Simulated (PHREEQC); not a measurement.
## Nickel, zinc or cadmium bath: speciation

A solution holds 0.0027 mol/kgw CdCl2, 0.0013 mol/kgw NaCl and 0.033 mol/kgw FeSO4, at 70 °C. Closed to the air; pH follows from the charge balance.

Equilibrium calculation in PHREEQC: ion-association model, wateq4f.dat.

Each row changes one thing in this solution. This is a speciation only: nothing precipitates in the calculation.

| case | pH | ionic strength (mol/kgw) | Fe+2 (mol/kgw) | SO4-2 (mol/kgw) | FeSO4 (mol/kgw) | Cl- (mol/kgw) | SI of Melanterite (FeSO4:7H2O) | SI of CdOHCl (CdOHCl) |
|---|---|---|---|---|---|---|---|---|
| as made | 5.42 | 0.0738 | 0.0174 | 0.0161 | 0.0155 | 0.00632 | -2.56 | -3.04 |
| 0.00095 mol/kgw MnCl2 added | 5.42 | 0.0758 | 0.0176 | 0.0160 | 0.0153 | 0.00811 | -2.57 | -2.95 |
| temperature from 70 to 20 °C | 5.96 | 0.0908 | 0.0217 | 0.0203 | 0.0112 | 0.00634 | -1.88 | -3.29 |
| NaCl replaced by SrCl2 at the same molality | 5.42 | 0.0753 | 0.0176 | 0.0159 | 0.0153 | 0.00755 | -2.57 | -2.97 |
| temperature from 70 to 90 °C | 5.29 | 0.0691 | 0.0162 | 0.0150 | 0.0167 | 0.00631 | -2.76 | -2.92 |
| NaCl replaced by CaCl2 at the same molality | 5.42 | 0.0754 | 0.0176 | 0.0159 | 0.0153 | 0.00755 | -2.57 | -2.97 |
| NaCl replaced by NaBF4 at the same molality | 3.45 | 0.0747 | 0.0176 | 0.0157 | 0.0151 | 0.00509 | -2.57 | -5.10 |

Some of these states are supersaturated (in Celestite, for instance). Away from 25 °C the constants follow the database's enthalpies or fits; those with neither stay at their 25 °C values. Real BF4- forms and hydrolyses slowly; the run takes it at equilibrium. Fluoro complexes past AlF4- and FeF3 are missing from the database.
